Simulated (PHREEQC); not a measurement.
# Metal-bearing waste water (model solution)

Solution (25 °C): 0.0019 mol FeCl3, 7.8e-05 mol MgSO4 and 0.00014 mol NaCl per kg of water. Closed to the air; pH follows from the charge balance.

The numbers come from PHREEQC with the ion-association model, phreeqc.dat.

Problem. Give the saturation index SI = log(IAP/K) of Fe(OH)3(a) (Fe(OH)3), Goethite (FeOOH), before anything precipitates. Which could form?

Solution. Fe(OH)3(a) -0.17; Goethite +5.72. Supersaturated: Goethite. (pH 2.83.)

A positive SI says that a solid can form, not how fast.
